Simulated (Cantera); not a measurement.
## Reactions in the system N-Nb-O

Standard-state values (1 bar) from the NASA 1993 polynomials, evaluated with Cantera. Values are per mole of reaction as written; species without (g) are pure solids or liquids, kept so even where they would boil at 1 bar. NbO: taken at fixed stoichiometry.

NbO + 2 NO(g) ⇌ N2O(g) + NbO2(g)

```json
[
 {"T (K)": "300", "ΔH° (kJ)": "118.7", "ΔS° (J/K)": "25.3", "ΔG° (kJ)": "111.1", "log10 K": "-19.34", "condensed phases": "NbO(s)"},
 {"T (K)": "2300", "ΔH° (kJ)": "9.7", "ΔS° (J/K)": "-36.7", "ΔG° (kJ)": "94.2", "log10 K": "-2.14", "condensed phases": "NbO(l)"},
 {"T (K)": "2350", "ΔH° (kJ)": "8.9", "ΔS° (J/K)": "-37.1", "ΔG° (kJ)": "96.0", "log10 K": "-2.13", "condensed phases": "NbO(l)"},
 {"T (K)": "2400", "ΔH° (kJ)": "8.0", "ΔS° (J/K)": "-37.4", "ΔG° (kJ)": "97.9", "log10 K": "-2.13", "condensed phases": "NbO(l)"},
 {"T (K)": "2450", "ΔH° (kJ)": "7.2", "ΔS° (J/K)": "-37.8", "ΔG° (kJ)": "99.8", "log10 K": "-2.13", "condensed phases": "NbO(l)"},
 {"T (K)": "2500", "ΔH° (kJ)": "6.3", "ΔS° (J/K)": "-38.1", "ΔG° (kJ)": "101.7", "log10 K": "-2.12", "condensed phases": "NbO(l)"},
 {"T (K)": "2550", "ΔH° (kJ)": "5.5", "ΔS° (J/K)": "-38.5", "ΔG° (kJ)": "103.6", "log10 K": "-2.12", "condensed phases": "NbO(l)"}
]
```

2 Nb + 5 NO(g) ⇌ Nb2O5 + 5 N(g)

```csv
T (K),ΔH° (kJ),ΔS° (J/K),ΔG° (kJ),log10 K,condensed phases
300,7.6,-222.5,74.3,-12.94,"Nb(s), Nb2O5(s)"
2300,235.6,-49.6,349.6,-7.94,"Nb(s), Nb2O5(l)"
2350,240.0,-47.7,352.1,-7.83,"Nb(s), Nb2O5(l)"
2400,244.3,-45.9,354.4,-7.71,"Nb(s), Nb2O5(l)"
2450,248.6,-44.1,356.7,-7.60,"Nb(s), Nb2O5(l)"
2500,252.7,-42.4,358.8,-7.50,"Nb(s), Nb2O5(l)"
2550,256.8,-40.8,360.9,-7.39,"Nb(s), Nb2O5(l)"
```

N2(g) + NbO2 ⇌ NbO + N2O(g)

```csv
T (K),ΔH° (kJ),ΔS° (J/K),ΔG° (kJ),log10 K,condensed phases
300,456.9,19.9,450.9,-78.51,"NbO2(s), NbO(s)"
2300,436.6,0.2,436.2,-9.91,"NbO2(l), NbO(l)"
2350,436.4,0.1,436.2,-9.70,"NbO2(l), NbO(l)"
2400,436.1,-0.1,436.2,-9.49,"NbO2(l), NbO(l)"
2450,435.8,-0.2,436.2,-9.30,"NbO2(l), NbO(l)"
2500,435.5,-0.3,436.2,-9.11,"NbO2(l), NbO(l)"
2550,435.2,-0.4,436.3,-8.94,"NbO2(l), NbO(l)"
```
